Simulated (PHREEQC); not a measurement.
Part of a PHREEQC output (Pitzer model, pitzer.dat) (species under 1e-09 mol/kgw left out):

```
Initial solution 1.

-----------------------------Solution composition------------------------------

	Elements           Molality       Moles

	C(4)              5.900e-03   5.900e-03
	Cl                1.300e-02   1.300e-02
	K                 5.949e-03   5.949e-03
	Na                1.300e-02   1.300e-02

----------------------------Description of solution----------------------------

                                       pH  =   8.350      Charge balance
                                       pe  =   4.000
    Specific Conductance (µS/cm,  25°C)  = 2137
                        Density (g/cm³)  =   0.99797
                               Volume (L)  =   1.00338
                        Activity of water  =   0.999
                 Ionic strength (mol/kgw)  =   1.905e-02
                       Mass of water (kg)  =   1.000e+00
                 Total alkalinity (eq/kg)  =   5.949e-03
                       Total CO2 (mol/kg)  =   5.900e-03
                       Temperature (°C)  =  25.00
                  Electrical balance (eq)  =   2.368e-11
 Percent error, 100*(Cat-|An|)/(Cat+|An|)  =   0.00
                               Iterations  =  10
                         Gamma iterations  =   3
                      Osmotic coefficient  =   0.96342
                         Density of water  =   0.99704
                                  Total H  = 1.110182e+02
                                  Total O  = 5.552387e+01

----------------------------Distribution of species----------------------------

                                                    MacInnes  MacInnes
                                MacInnes       Log       Log       Log    mole V
   Species          Molality    Activity  Molality  Activity     Gamma  cm³/mol

   OH-             2.600e-06   2.266e-06    -5.585    -5.645    -0.060     -3.99
   H+              5.152e-09   4.464e-09    -8.288    -8.350    -0.062      0.00
   H2O             5.551e+01   9.993e-01     1.744    -0.000     0.000     18.07
C(4)          5.900e-03
   HCO3-           5.749e-03   5.365e-03    -2.240    -2.270    -0.030     24.88
   CO3-2           9.888e-05   5.503e-05    -4.005    -4.259    -0.255     -3.34
   CO2             5.248e-05   5.262e-05    -4.280    -4.279     0.001     34.43
Cl            1.300e-02
   Cl-             1.300e-02   1.133e-02    -1.886    -1.946    -0.060     18.17
K             5.949e-03
   K+              5.949e-03   5.138e-03    -2.226    -2.289    -0.064      9.10
Na            1.300e-02
   Na+             1.300e-02   1.161e-02    -1.886    -1.935    -0.049     -1.33

------------------------------Saturation indices-------------------------------

  Phase               SI** log IAP   log K(298 K,   1 atm)

  CO2(g)           -2.81     -4.28   -1.47  CO2
  H2O(g)           -1.50     -0.00    1.50  H2O
  Halite           -5.46     -3.88    1.58  NaCl
  Kalicinite       -4.96    -14.90   -9.94  KHCO3
  Nahcolite        -3.80    -14.54  -10.74  NaHCO3
  Natron           -7.31     -8.13   -0.82  Na2CO3:10H2O
  Sylvite          -5.14     -4.24    0.90  KCl
  Trona           -11.29    -22.68  -11.38  Na3H(CO3)2:2H2O

**For a gas, SI = log10(fugacity). Fugacity = pressure * phi / 1 atm.
  For ideal gases, phi = 1.
```

**Question.** What share of the C does its main species hold, and what mean charge does dissolved C carry?

**Answer.** HCO3- holds 97 % of the C; over all its species the charge per C is -1.01.

No solid was allowed to form. Rows of some solids may be left out of the saturation table. The pe isn't typed and stays at its default of 4, so the indices of metals, sulfur and redox gases mean little.
